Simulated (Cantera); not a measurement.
A closed system holds: 1 mol Ti(NMe2)4, 0.39 mol O2, 22 mol H2, held at 1125 °C and 75.0 Torr.

Method: chemical equilibrium by Gibbs-energy minimisation in Cantera with the NASA 1993 tables (ideal gas, pure condensed phases). Candidate condensed phases: C, C6H6, C7H8, C8H18, H2O, Ti, TiC, TiN, TiO, TiO2, Ti2O3, Ti3O5, Ti4O7; 139 gas species. The feed counts by its element totals alone. TiN: taken at fixed stoichiometry. Rates play no part.

Base state: H2 0.937, N2 0.0413, CO 0.0215, CH4 0.000383, HCN 9.62e-5, H 1.45e-5 (mole fractions); condensed: C(graphite) + TiN(s).

### Question
What changes in the equilibrium state with this change: O2 from 0.39 to 0.75 mol?

### Answer
```csv
species,before,after
H2,0.937,0.918
CO,0.0215,0.0405
N2,0.0413,0.0405
H2O,7.62e-6,1.41e-5
CH4,0.000383,0.000368
HCN,9.62e-5,9.43e-5
H,1.45e-5,1.44e-5
"C(graphite), mol",7.20,6.48
"TiN(s), mol",1.00,1.00
```
